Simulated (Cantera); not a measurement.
An adiabatic, constant-volume homogeneous reactor starts with C3H8 : O2 : N2 = 1 : 16.1 : 60.6 (molar parts), equivalence ratio 0.31, at 1800 K and 1.00 bar. Integrator tolerance rtol = 1e-08.

Cantera simulation using GRI-Mech 3.0 (53 species, 325 reactions); the numbers are that mechanism's predictions, not measurements. GRI-Mech 3.0 was tuned for natural gas; its chemistry of propane as a main component is partial and can be far from experiment.

What does this change do: initial temperature 1800 to 1498 K?


| quantity | before | after |
|---|---|---|
| time of steepest temperature rise | 11.4 µs | 68.0 µs |
| temperature at 0.500 s | 2507 K | 2307 K |
| equilibrium temperature | 2507 K | 2307 K |
| x(C3H8) at 0.500 s | <1e-12 (gas-phase equilibrium <1e-12) | <1e-12 (gas-phase equilibrium <1e-12) |
| x(O2) at 0.500 s | 0.129 (gas-phase equilibrium 0.129) | 0.133 (gas-phase equilibrium 0.133) |
| x(C2H2) at 0.500 s | <1e-12 (gas-phase equilibrium <1e-12) | <1e-12 (gas-phase equilibrium <1e-12) |
| x(CH2O) at 0.500 s | 1.17e-12 (gas-phase equilibrium 1.17e-12) | <1e-12 (gas-phase equilibrium <1e-12) |
| x(H2O2) at 0.500 s | 1.39e-7 (gas-phase equilibrium 1.39e-7) | 9.92e-8 (gas-phase equilibrium 9.92e-8) |
| x(OH) at 0.500 s | 0.00811 (gas-phase equilibrium 0.00811) | 0.00418 (gas-phase equilibrium 0.00418) |

What does this change do: 0.64 parts H2 added?


```csv
quantity,before,after
time of steepest temperature rise,11.4 µs,10.5 µs
temperature at 0.500 s,2507 K,2541 K
equilibrium temperature,2507 K,2541 K
x(C3H8) at 0.500 s,<1e-12 (gas-phase equilibrium <1e-12),<1e-12 (gas-phase equilibrium <1e-12)
x(O2) at 0.500 s,0.129 (gas-phase equilibrium 0.129),0.124 (gas-phase equilibrium 0.124)
x(C2H2) at 0.500 s,<1e-12 (gas-phase equilibrium <1e-12),<1e-12 (gas-phase equilibrium <1e-12)
x(CH2O) at 0.500 s,1.17e-12 (gas-phase equilibrium 1.17e-12),1.93e-12 (gas-phase equilibrium 1.93e-12)
x(H2O2) at 0.500 s,1.39e-7 (gas-phase equilibrium 1.39e-7),1.69e-7 (gas-phase equilibrium 1.69e-7)
x(OH) at 0.500 s,0.00811 (gas-phase equilibrium 0.00811),0.00952 (gas-phase equilibrium 0.00952)
```
